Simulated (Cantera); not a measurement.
Predominance diagram of Sr at 1350 K against the partial pressures of O2 and F2 (log10, bar). Source: NASA polynomial tables (part measured, part estimated), evaluated in Cantera. Candidates: Sr(l), SrF2(s), SrO(s). Only these pure phases compete in this equilibrium. Not in the tables: the peroxide, oxide halides.

```
log p(F2) \ log p(O2)
        columns: -32, -30.3, -28.6, -26.9, -25.3, -23.6, -21.9, -20.2, -18.5, -16.8, -15.2, -13.5, -11.8, -10.1, -8.4, -6.7, -5.1, -3.4, -1.7, 0
      0  A A A A A A A A A A A A A A A A A A A A
   -3.1  A A A A A A A A A A A A A A A A A A A A
   -6.2  A A A A A A A A A A A A A A A A A A A A
   -9.3  A A A A A A A A A A A A A A A A A A A A
  -12.4  A A A A A A A A A A A A A A A A A A A A
  -15.5  A A A A A A A A A A A A A A A A A A A A
  -18.6  A A A A A A A A A A A A A A A A A A A A
  -21.7  A A A A A A A A A A A A A A A A A A B B
  -24.8  A A A A A A A A A A A A A A A B B B B B
  -27.9  A A A A A A A A A A A B B B B B B B B B
    -31  A A A A A A A B B B B B B B B B B B B B
```

A: SrF2(s); B: SrO(s).
